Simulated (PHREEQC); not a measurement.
A solution holds 0.0027 mol/kgw H2S, 0.00096 mol/kgw NaHCO3 and 4.6e-05 mol/kgw NaAsO2, at 90 °C. Closed to the air; pH follows from the charge balance.

Equilibrium calculation in PHREEQC: ion-association model, wateq4f.dat.

This is a speciation only: nothing precipitates in the calculation.

Estimate the pH, ionic strength.

pH 6.03; ionic strength 0.00101 mol/kgw.

In which forms is C present?

CO2 68 %, HCO3- 32 % of the C.

At this temperature some constants are extrapolated from 25 °C, and those without enthalpy data are left unchanged. The polysulfide entries of wateq4f.dat were taken out for this run.
